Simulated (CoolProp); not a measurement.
The fluid at 382.04 K and 0.0101 MPa expands adiabatically to 0.00403 MPa with isentropic efficiency 0.9. The same conditions are run with several fluids, on thermodynamics alone (safety and materials aside).

Model: reference Helmholtz-energy equation of state of each fluid (n-decane: Lemmon 2006; CH3F (R41): Lemmon 2006; n-hexane: Thol 2019; isopentane: Lemmon 2006; n-perfluoropentane: Gao 2022), in CoolProp.

Task: Rank n-decane, CH3F (R41), n-hexane, isopentane, n-perfluoropentane by work (kJ/kg), highest first.

Result: CH3F (R41) (70.4), isopentane (35.4), n-hexane (29.8), n-decane (18.1), n-perfluoropentane (8.97)

```tsv
fluid	final temperature (K)	final density (kg/m³)
n-decane	372.7	0.186
CH3F (R41)	323.3	0.0510
n-hexane	367.1	0.114
isopentane	364.2	0.0961
n-perfluoropentane	372.2	0.375
```
